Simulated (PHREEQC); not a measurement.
Synthetic water in mmol/kgw, 20 °C, pH 7.69, pe -0.4:

```csv
constituent,mmol/kgw
Na,274
K,26.4
Ca,7.59
Mg,5.99
Cl,323
S(6),9.48
Alkalinity (meq/kgw),0.0367
Zn,0.0506
F,0.3
Si,0.249
```

Valence states are taken as typed.

Equilibrium calculation in PHREEQC: ion-association model, wateq4f.dat.

Task: Give the saturation index SI = log(IAP/K) of Epsomite (MgSO4:7H2O), Quartz (SiO2), ZnCO3:H2O (ZnCO3:H2O), Goslarite (ZnSO4:7H2O), Brucite (Mg(OH)2), Mirabilite (Na2SO4:10H2O), before anything precipitates. Which could form?

Result: Epsomite -3.45; Quartz +0.49; ZnCO3:H2O -2.18; Goslarite -5.86; Brucite -4.58; Mirabilite -2.94. Supersaturated: Quartz. (pH 7.69.)

SiF6-2 is the database's only silicon fluoride.
